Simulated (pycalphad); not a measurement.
All values are pycalphad results on the COST 507 light-alloy database (1999) (1 atm), not direct measurements. The data set is of 1999 and partly superseded.

Problem. Which phases does Mn-68 at.% Si hold at 932 K, with what compositions and amounts?

Solution. MN11SI19 with 63.3 at.% Si and DIAMOND_A4 with 100 at.% Si. The lever rule gives (68 − 63.3)/(100.0 − 63.3) = 0.13 of DIAMOND_A4 and 0.87 of MN11SI19.

Problem. Which phases does Mn-22 at.% Si hold at 993 K, with what compositions and amounts?

Solution. MN9SI2 with 17.5 at.% Si and MN3SI with 25.0 at.% Si. The lever rule gives (22 − 17.5)/(25.0 − 17.5) = 0.60 of MN3SI and 0.40 of MN9SI2.

Problem. Which phases does Mn-56 at.% Si hold at 962 K, with what compositions and amounts?

Solution. MNSI with 50.0 at.% Si and MN11SI19 with 63.3 at.% Si. The lever rule gives (56 − 50.0)/(63.3 − 50.0) = 0.45 of MN11SI19 and 0.55 of MNSI.

Problem. Which phases does Mn-10 at.% Si hold at 839 K, with what compositions and amounts?

Solution. CBCC_A12 with 7.3 at.% Si and MN6SI with 15.0 at.% Si. The lever rule gives (10 − 7.3)/(15.0 − 7.3) = 0.35 of MN6SI and 0.65 of CBCC_A12.

Database names, with the compositions (at.%) that they take in these runs: MNSI: Mn 50 Si 50; MN11SI19: Si 63 Mn 37; MN3SI: Mn 75 Si 25; MN9SI2: Mn 82 Si 18; MN6SI: Mn 85 Si 15. DIAMOND_A4 is diamond (Si); CBCC_A12 is α-Mn.
